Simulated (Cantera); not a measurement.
Predominance diagram of Fe at 1200 K against the partial pressures of O2 and S2 (log10, bar). Source: NASA polynomial tables (part measured, part estimated), evaluated in Cantera. Candidates: Fe(γ), FeO(s), FeS(s), Fe2O3(s), Fe3O4(s). Only these pure phases compete in this equilibrium. FeO, FeS: taken at fixed stoichiometry.

```
log p(S2) \ log p(O2)
        columns: -31, -29.5, -28.1, -26.6, -25.2, -23.7, -22.3, -20.8, -19.4, -17.9, -16.5, -15, -13.5, -12.1, -10.6, -9.2, -7.7, -6.3, -4.8, -3.4, -1.9, -0.5, 1
      0  A A A A A A A A A A A A A A B B B B B B B B B
   -0.8  A A A A A A A A A A A A A A C B B B B B B B B
   -1.7  A A A A A A A A A A A A A A C B B B B B B B B
   -2.5  A A A A A A A A A A A A A C C B B B B B B B B
   -3.4  A A A A A A A A A A A A A C C B B B B B B B B
   -4.2  A A A A A A A A A A A A D C C C B B B B B B B
   -5.1  A A A A A A A A A A A A D C C C B B B B B B B
   -5.9  A A A A A A A A A A A D D C C C B B B B B B B
   -6.8  A A A A A A A A A A A D D C C C C B B B B B B
   -7.6  E E E E E E E E E E D D D C C C C B B B B B B
   -8.5  E E E E E E E E E E D D D C C C C B B B B B B
   -9.3  E E E E E E E E E E D D D C C C C F B B B B B
  -10.2  E E E E E E E E E E D D D C C C C F B B B B B
    -11  E E E E E E E E E E D D D C C C C F B B B B B
```

A: FeS(s); B: out of reach (another gas would pass 10 bar, or a non-metal would condense); C: Fe3O4(s); D: FeO(s); E: Fe(γ); F: Fe2O3(s).
